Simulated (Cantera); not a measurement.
Standard-state values (1 bar) from the NASA 1993 polynomials, evaluated with Cantera. Values are per mole of reaction as written; species without (g) are pure solids or liquids, kept so even where they would boil at 1 bar.

KCl ⇌ Cl(g) + K(g)

```tsv
T (K)	ΔH° (kJ)	ΔS° (J/K)	ΔG° (kJ)	log10 K
1073	608.6	200.0	394.0	-19.18
1173	…	…	…	…
1273	…	…	…	…
1373	…	…	…	…
```

### Question
Some entries are withheld; supply them.

### Answer

- 1173, ΔH° (kJ): 605.5
- 1173, ΔS° (J/K): 197.3
- 1173, ΔG° (kJ): 374.1
- 1173, log10 K: -16.66
- 1273, ΔH° (kJ): 602.5
- 1273, ΔS° (J/K): 194.8
- 1273, ΔG° (kJ): 354.5
- 1273, log10 K: -14.55
- 1373, ΔH° (kJ): 599.4
- 1373, ΔS° (J/K): 192.4
- 1373, ΔG° (kJ): 335.2
- 1373, log10 K: -12.75
